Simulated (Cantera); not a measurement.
Predominance diagram of Zr at 1025 K against the partial pressures of O₂ and N₂ (log10, bar). Source: NASA polynomial tables (part measured, part estimated), evaluated in Cantera. Candidates: Zr(α), ZrN(s), ZrO₂(monoclinic). Only these pure phases compete in this equilibrium. ZrN: taken at fixed stoichiometry.

```
log p(N₂) \ log p(O₂)
        columns: -42, -38.9, -35.9, -32.8, -29.7, -26.6, -23.6, -20.5, -17.4, -14.4, -11.3, -8.2, -5.1, -2.1, 1
      0  A A A A B B B B B B B B B B B
   -1.5  A A A B B B B B B B B B B B B
     -3  A A A B B B B B B B B B B B B
   -4.5  A A A B B B B B B B B B B B B
     -6  A A A B B B B B B B B B B B B
   -7.5  A A B B B B B B B B B B B B B
     -9  A A B B B B B B B B B B B B B
  -10.5  A A B B B B B B B B B B B B B
    -12  A A B B B B B B B B B B B B B
  -13.5  A B B B B B B B B B B B B B B
    -15  A B B B B B B B B B B B B B B
  -16.5  A B B B B B B B B B B B B B B
    -18  A B B B B B B B B B B B B B B
  -19.5  B B B B B B B B B B B B B B B
    -21  B B B B B B B B B B B B B B B
```

A: ZrN(s); B: ZrO₂(monoclinic).
